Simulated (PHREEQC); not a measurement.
0.41 mol of Quartz (SiO2) reacts with 1 kg of water at 40 °C by the database's rate law, with 3.7 m² per mol, salt factor 1. Oxygen alone is held at its pressure in air (log pO2 = -0.68). No CO2 enters from the air. Precipitation was switched off in this run.

Base run: PHREEQC, ion-association model, phreeqc.dat. Each further column changes one thing. The table gives pH.

```json
[
 {"time (s)": "2500000", "base": "6.77", "surface area ten times larger": "6.76", "temperature from 40 to 55 °C": "6.57"},
 {"time (s)": "7500000", "base": "6.76", "surface area ten times larger": "6.75", "temperature from 40 to 55 °C": "6.56"},
 {"time (s)": "1.00e7", "base": "6.76", "surface area ten times larger": "6.74", "temperature from 40 to 55 °C": "6.56"},
 {"time (s)": "1.25e7", "base": "6.76", "surface area ten times larger": "6.73", "temperature from 40 to 55 °C": "6.56"},
 {"time (s)": "1.75e7", "base": "6.76", "surface area ten times larger": "6.72", "temperature from 40 to 55 °C": "6.55"},
 {"time (s)": "2.25e7", "base": "6.76", "surface area ten times larger": "6.71", "temperature from 40 to 55 °C": "6.55"},
 {"time (s)": "2.50e7", "base": "6.76", "surface area ten times larger": "6.71", "temperature from 40 to 55 °C": "6.55"},
 {"time (s)": "2.75e7", "base": "6.76", "surface area ten times larger": "6.70", "temperature from 40 to 55 °C": "6.55"},
 {"time (s)": "3.25e7", "base": "6.76", "surface area ten times larger": "6.69", "temperature from 40 to 55 °C": "6.54"},
 {"time (s)": "3.75e7", "base": "6.76", "surface area ten times larger": "6.69", "temperature from 40 to 55 °C": "6.54"},
 {"time (s)": "4.00e7", "base": "6.75", "surface area ten times larger": "6.68", "temperature from 40 to 55 °C": "6.54"}
]
```

At this temperature some constants are extrapolated from 25 °C, and those without enthalpy data are left unchanged.
